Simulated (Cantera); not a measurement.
Input: 1 mol CHF3, 2.9 mol H2, held at 1300 K and 75.0 Torr.

These are equilibrium values from Cantera (NASA tables, ideal gas, pure condensed phases), not measurements of a reactor. Candidate condensed phases: C, C6H6, C7H8, C8H18; 95 gas species. The numbers say what is thermodynamically allowed, not how fast it happens.

Base state: HF 0.612, H2 0.388, CH4 0.000118 (mole fractions); condensed: C(graphite).

What changes in the equilibrium state with this change: H2 from 2.9 to 0.94 mol?


```json
[
 {"species": "HF", "before": "0.612", "after": "0.990"},
 {"species": "CF4", "before": "<1e-9", "after": "0.0103"},
 {"species": "H2", "before": "0.388", "after": "6.39e-8"},
 {"species": "CH4", "before": "0.000118", "after": "<1e-9"},
 {"species": "C(graphite), mol", "before": "0.999", "after": "0.970"}
]
```
Gases not in the tables: C2F6 and larger saturated fluorocarbons.

What changes in the equilibrium state with this change: temperature from 1300 K to 3425 K?


```json
[
 {"species": "H", "before": "2.18e-6", "after": "0.426"},
 {"species": "HF", "before": "0.612", "after": "0.407"},
 {"species": "H2", "before": "0.388", "after": "0.0737"},
 {"species": "C3", "before": "<1e-9", "after": "0.0308"},
 {"species": "F", "before": "<1e-9", "after": "0.0287"},
 {"species": "C", "before": "<1e-9", "after": "0.0100"},
 {"species": "C2H", "before": "<1e-9", "after": "0.00751"},
 {"species": "C2", "before": "<1e-9", "after": "0.00591"},
 {"species": "CF", "before": "<1e-9", "after": "0.00410"},
 {"species": "C(graphite), mol", "before": "0.999", "after": "0"}
]
```
